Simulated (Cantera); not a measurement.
Input: 1 mol SiC, 0.051 mol CO2, 1.2 mol N2, at 1.00 bar.

These are equilibrium values from Cantera (NASA tables, ideal gas, pure condensed phases), not measurements of a reactor. Candidate condensed phases: C, Si, SiC, SiO2, Si2N2O, Si3N4; 34 gas species. Mutual solubility and eutectic melting of coexisting phases are not modelled. Rates play no part.

x: gas mole fraction; n: condensed amount in mol.

| T (K) | x N2 | x CO | x SiO | x Si | x SiN | x Si2N | n C(graphite) | n Si2N2O(s) | n Si3N4(s) | n SiC(s) |
|---|---|---|---|---|---|---|---|---|---|---|
| 1600 | 1.000 | 0.000456 | 5.63e-7 | 4.36e-10 | 3.76e-10 | 2.82e-12 | 1.05 | 0.102 | 0.266 | 0 |
| 1650 | 0.999 | 0.000958 | 2.09e-6 | 2.09e-9 | 1.50e-9 | 2.07e-11 | 1.05 | 0.101 | 0.266 | 0 |
| 1700 | 0.998 | ___ | ___ | ___ | 5.53e-9 | ___ | 1.05 | 0.101 | 0.266 | 0 |
| 1750 | 0.994 | 0.00611 | 2.93e-5 | 2.86e-8 | 1.47e-8 | 4.76e-10 | 0.235 | 0.0952 | 0 | 0.810 |
| 1800 | 0.978 | ___ | ___ | ___ | 3.35e-8 | ___ | ___ | ___ | 0 | 0.847 |
| 1850 | 0.933 | 0.0668 | 0.000468 | 2.03e-7 | 7.52e-8 | 3.61e-9 | 0 | 0.0166 | 0 | 0.966 |
| 1900 | 0.932 | 0.0666 | 0.00113 | 7.16e-7 | 2.31e-7 | 1.90e-8 | 0 | 0.0160 | 0 | 0.966 |
| 1950 | 0.931 | 0.0659 | 0.00262 | 2.37e-6 | 6.72e-7 | 9.20e-8 | 0 | 0.0148 | 0 | 0.967 |
| 2000 | 0.930 | 0.0646 | 0.00577 | 7.40e-6 | 1.86e-6 | 4.14e-7 | 0 | 0.0121 | 0 | 0.968 |

### Question
Complete the blanks.

### Answer

- 1800, x CO: 0.0221
- 1800, x SiO: 0.000123
- 1800, x Si: 7.65e-8
- 1800, x Si2N: 1.30e-9
- 1800, n C(graphite): 0.179
- 1800, n Si2N2O(s): 0.0765
- 1700, x CO: 0.00192
- 1700, x SiO: 7.14e-6
- 1700, x Si: 9.14e-9
- 1700, x Si2N: 1.34e-10
